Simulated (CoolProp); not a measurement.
The fluid at 298.15 K and 5.28 MPa is throttled through a valve to 3.03 MPa with no heat exchange. The same conditions are run with several fluids, on thermodynamics alone (safety and materials aside).

Model: reference Helmholtz-energy equation of state of each fluid (propyne: Polt 1992; n-dodecane: Lemmon 2004; CF3OCH3 (HFE-143m): Akasaka 2012; diethyl ether: Thol 2014; hydrogen sulfide: Lemmon 2006), in CoolProp. The equations of Platzer and Polt are older, rougher fits.

```tsv
fluid	temperature change (K)	final density (kg/m³)
propyne	?	?
n-dodecane	?	747
CF3OCH3 (HFE-143m)	?	?
diethyl ether	+0.7	711
hydrogen sulfide	+0.0	?
```

Problem. Complete the blanks.

Solution. 
- propyne, temperature change (K): +0.4
- propyne, final density (kg/m³): 615
- n-dodecane, temperature change (K): +1.0
- CF3OCH3 (HFE-143m), temperature change (K): +0.2
- CF3OCH3 (HFE-143m), final density (kg/m³): 1100
- hydrogen sulfide, final density (kg/m³): 778
